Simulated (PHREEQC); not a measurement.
0.011 g of hydrous ferric oxide (600 m²/g; 0.2 weak and 0.005 strong sites per Fe, Dzombak-Morel constants, diffuse double layer) in 1 kg of water with 0.01 mol/kgw of an inert sodium salt and 0.00024 mmol/kgw CaCl2, 6.4e-05 mmol/kgw NaF and 0.061 mmol/kgw BaCl2, at 25 °C; the pH is set by adding NaOH or the inert anion's acid. Oxygen alone is held at its pressure in air (log pO2 = -0.68). CO2 from the air is kept out. No solid was allowed to form.

Base run: PHREEQC, ion-association model, wateq4f.dat. Each further column changes one thing. The table gives F sorbed (%).

| pH | base | no electrostatic term (-no_edl) | background salt from 0.01 to 0.001 mol/kgw | oxide from 0.011 to 0.055 g/kgw | 9.8e-06 mol/kgw CdCl2 added |
|---|---|---|---|---|---|
| 4 | 44.6 | 0.1 | 70.3 | 80.1 | 44.6 |
| 4.38 | 36.8 | 0.1 | ? | 74.5 | 36.8 |
| 5.12 | 18.8 | 0.1 | 31.3 | 53.7 | 18.8 |
| 5.5 | 11.5 | 0.1 | 18.3 | ? | 11.5 |
| 5.88 | 6.4 | 0.1 | 9.5 | ? | ? |
| 6.62 | 1.7 | 0.1 | 2.2 | 7.9 | 1.8 |
| 7 | 0.8 | 0.1 | 1.0 | 3.9 | 0.9 |
| 7.38 | 0.4 | 0.1 | 0.4 | 1.8 | 0.4 |
| 8.12 | 0.1 | 0.1 | 0.1 | 0.4 | 0.1 |
| 8.5 | 0.0 | 0.1 | 0.0 | 0.2 | 0.1 |
| 8.88 | 0.0 | 0.0 | 0.0 | 0.1 | 0.0 |
| 9.62 | 0.0 | 0.0 | 0.0 | 0.0 | 0.0 |
| 10 | 0.0 | 0.0 | 0.0 | 0.0 | 0.0 |

Problem. Fill in the missing entries.

Solution. 
- 4.38, background salt from 0.01 to 0.001 mol/kgw: 59.9
- 5.5, oxide from 0.011 to 0.055 g/kgw: 39.4
- 5.88, oxide from 0.011 to 0.055 g/kgw: 25.6
- 5.88, 9.8e-06 mol/kgw CdCl2 added: 6.5
